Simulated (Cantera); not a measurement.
# Premixed flame

A freely propagating, adiabatic, planar premixed flame of 4.94 % C2H4, 20.0 % O2, 75.1 % N2, unburnt at 675 K and 0.133 bar; mixture-averaged transport, grid criteria slope 0.08 and curve 0.16, no radiation.

Model: GRI-Mech 3.0 (53 species, 325 reactions), integrated in Cantera. GRI-Mech 3.0 was tuned for natural gas; its chemistry of ethylene as a main component is partial and can be far from experiment. Burning velocities carry a grid error of a few per cent, more on coarse grids.

| z (mm) | T (K) | u (m/s) | x C2H4 | x O2 | x CH3 | x H2O2 | x NO2 | x C2H2 |
|---|---|---|---|---|---|---|---|---|
| -5.60 | 675 | 3.17 | 0.0494 | 0.200 | <1e-8 | <1e-8 | <1e-8 | <1e-8 |
| -3.73 | 675 | 3.18 | 0.0494 | 0.200 | 1.25e-7 | 4.37e-8 | <1e-8 | 1.58e-8 |
| -2.80 | 676 | 3.18 | 0.0493 | 0.200 | 7.80e-7 | 3.51e-7 | <1e-8 | 1.50e-7 |
| -1.87 | 681 | 3.21 | 0.0491 | 0.199 | 6.66e-6 | 3.78e-6 | <1e-8 | 2.36e-6 |
| -0.933 | 829 | 3.95 | 0.0436 | 0.186 | 0.000219 | 3.68e-5 | <1e-8 | 0.000132 |
| -0.467 | 1147 | 5.54 | 0.0287 | 0.157 | 0.000616 | 4.77e-5 | <1e-8 | 0.000698 |
| 0 | 1518 | 7.45 | 0.00881 | 0.118 | 0.000705 | 5.80e-6 | <1e-8 | 0.00123 |
| 0.467 | 1711 | 8.47 | 0.000853 | 0.0913 | 0.000169 | 2.24e-7 | <1e-8 | 0.000323 |
| 0.933 | 1756 | 8.70 | 3.11e-5 | 0.0791 | 1.20e-5 | 9.15e-8 | <1e-8 | 1.60e-5 |
| 1.87 | 1779 | 8.79 | 2.55e-8 | 0.0703 | 4.87e-8 | 8.42e-8 | <1e-8 | 1.49e-8 |
| 3.73 | 1808 | 8.89 | <1e-8 | 0.0647 | <1e-8 | 7.76e-8 | <1e-8 | <1e-8 |
| 7.47 | 1843 | 9.04 | <1e-8 | 0.0621 | <1e-8 | 6.76e-8 | <1e-8 | <1e-8 |
| 14.9 | 1892 | 9.24 | <1e-8 | 0.0612 | <1e-8 | 5.50e-8 | <1e-8 | <1e-8 |
x: mole fraction of selected species; z is measured from the peak of heat release.

- laminar burning velocity = 317 cm/s
- thermal thickness = 1.87 mm
- peak x(CH3) = 0.000785
- peak x(H2O2) = 5.04e-5
- peak x(C2H2) = 0.00126
- grid points = 176
